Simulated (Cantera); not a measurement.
Predominance diagram of Al at 552 °C against the partial pressures of O2 and N2 (log10, bar). Standard-state values (1 bar) from the NASA 1993 polynomials, evaluated with Cantera. Candidates: Al(s), AlN(s), Al2O3(s). Only these pure phases compete in this equilibrium. 

```
log p(N2) \ log p(O2)
        columns: -50, -47, -44, -41, -38, -35, -32, -29, -26, -23, -20, -17, -14, -11, -8, -5, -2, 1
      1  A A A A B B B B B B B B B B B B B B
   -0.9  A A A A B B B B B B B B B B B B B B
   -2.8  A A A B B B B B B B B B B B B B B B
   -4.8  A A A B B B B B B B B B B B B B B B
   -6.7  A A B B B B B B B B B B B B B B B B
   -8.6  A A B B B B B B B B B B B B B B B B
  -10.5  A B B B B B B B B B B B B B B B B B
  -12.5  A B B B B B B B B B B B B B B B B B
  -14.4  A B B B B B B B B B B B B B B B B B
  -16.3  B B B B B B B B B B B B B B B B B B
  -18.2  B B B B B B B B B B B B B B B B B B
  -20.2  B B B B B B B B B B B B B B B B B B
  -22.1  B B B B B B B B B B B B B B B B B B
    -24  B B B B B B B B B B B B B B B B B B
```

A: AlN(s); B: Al2O3(s).
